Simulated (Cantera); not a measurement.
# Reactions in the system C-Na-O

Source: NASA polynomial tables (part measured, part estimated), evaluated in Cantera. Values are per mole of reaction as written; species without (g) are pure solids or liquids, kept so even where they would boil at 1 bar.

Na₂CO₃ ⇌ O₃(g) + C + 2 Na(g)

| T (K) | ΔH° (kJ) | ΔS° (J/K) | ΔG° (kJ) | log10 K | condensed phases |
|---|---|---|---|---|---|
| 300 | 1487.1 | 413.2 | 1363.2 | -237.34 | Na₂CO₃(s), C(graphite) |
| 450 | 1483.2 | 402.7 | 1302.0 | -151.13 | Na₂CO₃(s), C(graphite) |
| 550 | 1479.3 | 395.0 | 1262.1 | -119.86 | Na₂CO₃(s), C(graphite) |
| 650 | 1473.8 | 385.9 | 1223.0 | -98.28 | Na₂CO₃(s), C(graphite) |
| 750 | 1467.0 | 376.1 | 1185.0 | -82.53 | Na₂CO₃(s), C(graphite) |
| 850 | 1463.2 | 371.3 | 1147.6 | -70.52 | Na₂CO₃(s), C(graphite) |
| 950 | 1458.3 | 365.9 | 1110.7 | -61.07 | Na₂CO₃(s), C(graphite) |
| 1050 | 1452.3 | 359.9 | 1074.4 | -53.45 | Na₂CO₃(s), C(graphite) |
| 1150 | 1415.6 | 327.0 | 1039.5 | -47.21 | Na₂CO₃(l), C(graphite) |
| 1250 | 1408.6 | 321.2 | 1007.1 | -42.08 | Na₂CO₃(l), C(graphite) |
| 1350 | 1401.8 | 316.0 | 975.2 | -37.73 | Na₂CO₃(l), C(graphite) |
| 1450 | 1395.1 | 311.2 | 943.9 | -34.00 | Na₂CO₃(l), C(graphite) |

2 Na₂CO₃ ⇌ O₂(g) + 2 CO₂(g) + 4 Na

```json
[
 {"T (K)": "300", "ΔH° (kJ)": "1474.5", "ΔS° (J/K)": "560.3", "ΔG° (kJ)": "1306.5", "log10 K": "-227.47", "condensed phases": "Na₂CO₃(s), Na(s)"},
 {"T (K)": "450", "ΔH° (kJ)": "1483.4", "ΔS° (J/K)": "584.3", "ΔG° (kJ)": "1220.4", "log10 K": "-141.66", "condensed phases": "Na₂CO₃(s), Na(l)"},
 {"T (K)": "550", "ΔH° (kJ)": "1479.2", "ΔS° (J/K)": "576.0", "ΔG° (kJ)": "1162.4", "log10 K": "-110.39", "condensed phases": "Na₂CO₃(s), Na(l)"},
 {"T (K)": "650", "ΔH° (kJ)": "1471.1", "ΔS° (J/K)": "562.6", "ΔG° (kJ)": "1105.4", "log10 K": "-88.83", "condensed phases": "Na₂CO₃(s), Na(l)"},
 {"T (K)": "750", "ΔH° (kJ)": "1459.9", "ΔS° (J/K)": "546.6", "ΔG° (kJ)": "1050.0", "log10 K": "-73.13", "condensed phases": "Na₂CO₃(s), Na(l)"},
 {"T (K)": "850", "ΔH° (kJ)": "1454.5", "ΔS° (J/K)": "539.8", "ΔG° (kJ)": "995.7", "log10 K": "-61.19", "condensed phases": "Na₂CO₃(s), Na(l)"},
 {"T (K)": "950", "ΔH° (kJ)": "1446.8", "ΔS° (J/K)": "531.3", "ΔG° (kJ)": "942.1", "log10 K": "-51.80", "condensed phases": "Na₂CO₃(s), Na(l)"},
 {"T (K)": "1050", "ΔH° (kJ)": "1436.8", "ΔS° (J/K)": "521.3", "ΔG° (kJ)": "889.5", "log10 K": "-44.25", "condensed phases": "Na₂CO₃(s), Na(l)"},
 {"T (K)": "1150", "ΔH° (kJ)": "1365.7", "ΔS° (J/K)": "457.7", "ΔG° (kJ)": "839.3", "log10 K": "-38.12", "condensed phases": "Na₂CO₃(l), Na(l)"},
 {"T (K)": "1250", "ΔH° (kJ)": "1354.3", "ΔS° (J/K)": "448.2", "ΔG° (kJ)": "794.0", "log10 K": "-33.18", "condensed phases": "Na₂CO₃(l), Na(l)"},
 {"T (K)": "1350", "ΔH° (kJ)": "1343.4", "ΔS° (J/K)": "439.8", "ΔG° (kJ)": "749.6", "log10 K": "-29.00", "condensed phases": "Na₂CO₃(l), Na(l)"},
 {"T (K)": "1450", "ΔH° (kJ)": "1333.0", "ΔS° (J/K)": "432.4", "ΔG° (kJ)": "706.0", "log10 K": "-25.43", "condensed phases": "Na₂CO₃(l), Na(l)"}
]
```
